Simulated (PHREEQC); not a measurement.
Make-up at 20 °C: 0.37 mol/kgw MgSO4, 0.036 mol/kgw NaHCO3, 0.0012 mol/kgw H4SiO4 and 0.0051 mol/kgw K2SiO3. Closed to the air; pH follows from the charge balance.

Model: Pitzer model, pitzer.dat, run in PHREEQC.

Q: Give the saturation index SI = log(IAP/K) of Schoenite (K2Mg(SO4)2:6H2O), Thenardite (Na2SO4), Mirabilite (Na2SO4:10H2O), before anything precipitates. Which could form?

A: Schoenite -4.77; Thenardite -4.67; Mirabilite -3.52. All of them are undersaturated. (pH 8.40.)

In brines, pH and single-ion activities rest on the MacInnes convention.
